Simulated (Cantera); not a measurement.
Charge: 1 mol C₂H₄, 0.047 mol O₂, 13 mol N₂, equilibrated at 327 °C and 0.100 bar.

These are equilibrium values from Cantera (NASA tables, ideal gas, pure condensed phases), not measurements of a reactor. Candidate condensed phases: C, C₆H₆, C₇H₈, C₈H₁₈, H₂O; 136 gas species. The numbers say what is thermodynamically allowed, not how fast it happens.

Base state: N₂ 0.897, H₂ 0.0612, CH₄ 0.0353, H₂O 0.00616, CO₂ 0.000140, NH₃ 5.96e-5, CO 4.94e-5 (mole fractions); condensed: C(graphite).

What changes in the equilibrium state with this change: N₂ from 13 to 0.69 mol?


```csv
species,before,after
CH₄,0.0353,0.392
N₂,0.897,0.357
H₂,0.0612,0.204
H₂O,0.00616,0.0470
CO₂,0.000140,0.000739
NH₃,5.96e-5,0.000228
CO,4.94e-5,0.000113
"C(graphite), mol",1.49,1.24
```
